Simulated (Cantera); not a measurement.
# Stirred combustor or abatement burner

A perfectly stirred reactor is fed with 5.13 % C2H4, 20.0 % O2, 74.9 % N2, equivalence ratio 0.77, at 250000 Pa; it is adiabatic with a 800 K inlet, and is followed from long to short residence time, starting on the burning branch (τ in s: 0.2, 0.05, 0.013, 0.0033, 0.00085, 0.00022, 5.6e-05, 1.4e-05, 3.7e-06).

Model: GRI-Mech 3.0 (53 species, 325 reactions), integrated in Cantera. GRI-Mech 3.0 was tuned for natural gas; its chemistry of ethylene as a main component is partial and can be far from experiment.

| τ (s) | T (K) | x C2H4 | x O2 | x H2O | x CH2 | x CH2CO | x CO2 |
|---|---|---|---|---|---|---|---|
| 0.20 | 2434 | 1.35e-7 | 0.0439 | 0.0972 | 6.85e-9 | 3.68e-8 | 0.0944 |
| 0.050 | 2435 | 5.25e-7 | 0.0446 | 0.0971 | 2.71e-8 | 1.47e-7 | 0.0942 |
| 0.013 | 2432 | 1.89e-6 | 0.0461 | 0.0967 | 1.00e-7 | 5.66e-7 | 0.0934 |
| 0.0033 | 2412 | 6.35e-6 | 0.0482 | 0.0956 | 3.56e-7 | 2.27e-6 | 0.0911 |
| 0.00085 | 2349 | 1.81e-5 | 0.0509 | 0.0930 | 1.06e-6 | 8.86e-6 | 0.0852 |
| 0.00022 | 2238 | 4.88e-5 | 0.0547 | 0.0886 | 2.74e-6 | 3.05e-5 | 0.0761 |
| 5.6e-5 | 2094 | 0.000153 | 0.0603 | 0.0835 | 7.22e-6 | 9.65e-5 | 0.0643 |
| 1.4e-5 | 1916 | 0.000743 | 0.0735 | 0.0789 | 2.38e-5 | 0.000378 | 0.0442 |
| 3.7e-6 | 800 | 0.0513 | 0.200 | <1e-12 | <1e-12 | <1e-12 | <1e-12 |
x: mole fraction; the columns are a selection and need not sum to one.
